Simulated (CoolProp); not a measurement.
The fluid at 298.15 K and 3.35 MPa (liquid) is heated at constant pressure to 328.6 K. The same conditions are run with several fluids, on thermodynamics alone (safety and materials aside).

Computed with CoolProp (reference Helmholtz-energy equation of state of each fluid (acetone: Lemmon 2006; isopentane: Lemmon 2006; R236EA: Rui 2013; R410A: Lemmon 2003; cyclohexane: Zhou 2014)). Blends and air are pseudo-pure fits.

Question: Rank acetone, isopentane, R236EA, R410A, cyclohexane by heat (kJ/kg), highest first.

Answer: R410A (184), isopentane (71.2), acetone (66.2), cyclohexane (58.6), R236EA (38.7)

```csv
fluid,final phase,final density (kg/m³)
acetone,liquid,754
isopentane,liquid,589
R236EA,liquid,1340
R410A,gas,155
cyclohexane,liquid,748
```
